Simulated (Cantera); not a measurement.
Charge: 1 mol SiC, 0.046 mol CO2, a varied amount of N2, held at 1.33 mbar.

Method: chemical equilibrium by Gibbs-energy minimisation in Cantera with the NASA 1993 tables (ideal gas, pure condensed phases). Candidate condensed phases: C, Si, SiC, SiO2, Si2N2O, Si3N4; 34 gas species. N2 is the only nitrogen source here; it is nearly inert below about 1500 K, so the nitride shown seldom forms there in practice. Mutual solubility and eutectic melting of coexisting phases are not modelled. The numbers say what is thermodynamically allowed, not how fast it happens.

Stable condensed phases, one row left out:

```
T in K \ n(N2) in mol
          30  40  53  71  95 130 170 230 300 400 540 720
   1723    A   A   A   A   A   A   A   A   A   A   A   A
   1698    A   A   A   A   A   A   A   A   A   A   A   A
   1673    A   A   A   A   A   A   A   A   A   A   A   A
   1648    A   A   A   A   A   A   A   A   A   A   A   A
   1623    A   A   A   A   A   A   A   A   A   A   A   A
   1598    A   A   A   A   A   A   A   A   A   A   A   A
   1573    A   A   A   A   A   A   A   A   A   A   A   A
   1548    A   A   A   A   A   A   A   A   A   A   A   A
   1498    B   B   B   B   B   A   A   A   A   A   A   A
   1473    B   B   B   B   B   B   B   C   C   C   C   C
   1448    B   B   B   B   B   B   B   B   C   C   C   C
   1423    B   B   B   B   B   B   B   B   D   C   C   C
```

A: SiC; B: SiC + Si2N2O; C: SiC + Si3N4; D: SiC + Si2N2O + Si3N4.

**Question.** Give the row for 1523 K.

**Answer.** 30: SiC + Si2N2O; 40: SiC; 53: SiC; 71: SiC; 95: SiC; 130: SiC; 170: SiC; 230: SiC; 300: SiC; 400: SiC; 540: SiC; 720: SiC.
